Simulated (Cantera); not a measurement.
A perfectly stirred reactor is fed with C2H4 : O2 : N2 = 1 : 5.26 : 19.8 (molar parts), equivalence ratio 0.57, at 1.20 bar; it is adiabatic with a 700 K inlet, and is followed from long to short residence time, starting on the burning branch (τ in s: 0.11, 0.04, 0.015, 0.0055, 0.002, 0.00075, 0.00028, 0.0001, 3.8e-05, 1.4e-05, 5.2e-06).

Model: GRI-Mech 3.0 (53 species, 325 reactions), integrated in Cantera. GRI-Mech 3.0 was tuned for natural gas; its chemistry of ethylene as a main component is partial and can be far from experiment.

### Question
Predict: blow-out, bracketed by the residence times tried; x(C2H4) at τ = 0.110 s; x(O2) at τ = 0.110 s; x(C2H2) at τ = 0.110 s; x(NO) at τ = 0.110 s; x(C2H4) at τ = 0.750 ms; x(O2) at τ = 0.750 ms; x(C2H2) at τ = 0.750 ms; x(NO) at τ = 0.750 ms.

### Answer
- blow-out, bracketed by the residence times tried: burning at 38.0 µs, out at 14.0 µs
- x(C2H4) at τ = 0.110 s: 1.73e-6
- x(O2) at τ = 0.110 s: 0.0861
- x(C2H2) at τ = 0.110 s: 8.72e-7
- x(NO) at τ = 0.110 s: 0.000518
- x(C2H4) at τ = 0.750 ms: 4.45e-5
- x(O2) at τ = 0.750 ms: 0.0885
- x(C2H2) at τ = 0.750 ms: 6.33e-6
- x(NO) at τ = 0.750 ms: 3.70e-5
